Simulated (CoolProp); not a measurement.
The fluid at 293.15 K and 0.158 MPa flows at 19 m/s in a round tube of 6 mm bore and 45 µm roughness, fully developed (64/Re and Nu = 3.66 if laminar; Colebrook and Gnielinski if turbulent). The same conditions are run with several fluids, on thermodynamics alone (safety and materials aside).

Model: reference Helmholtz-energy equation of state of each fluid (n-heptane: Span 2003; n-dodecane: Lemmon 2004; n-octane: Beckmüller 2019; R11: Jacobsen 1992; n-decane: Lemmon 2006), in CoolProp.

Rank n-heptane, n-dodecane, n-octane, R11, n-decane by Reynolds number, highest first.

R11 (372000), n-heptane (189000), n-octane (147000), n-decane (91100), n-dodecane (57400)

```json
[
 {"fluid": "n-heptane", "Darcy friction factor": "0.0349", "pressure drop (Pa/m)": "717000", "heat-transfer coefficient (W/(m² K))": "37400", "mass flow (kg/h)": "1320"},
 {"fluid": "n-dodecane", "Darcy friction factor": "0.0357", "pressure drop (Pa/m)": "805000", "heat-transfer coefficient (W/(m² K))": "19000", "mass flow (kg/h)": "1450"},
 {"fluid": "n-octane", "Darcy friction factor": "0.0350", "pressure drop (Pa/m)": "739000", "heat-transfer coefficient (W/(m² K))": "32500", "mass flow (kg/h)": "1360"},
 {"fluid": "R11", "Darcy friction factor": "0.0347", "pressure drop (Pa/m)": "1550000", "heat-transfer coefficient (W/(m² K))": "43700", "mass flow (kg/h)": "2880"},
 {"fluid": "n-decane", "Darcy friction factor": "0.0353", "pressure drop (Pa/m)": "775000", "heat-transfer coefficient (W/(m² K))": "24700", "mass flow (kg/h)": "1410"}
]
```

Transport values come from each fluid's own correlations; those of R11 are estimates that may be off by 10 % or more.
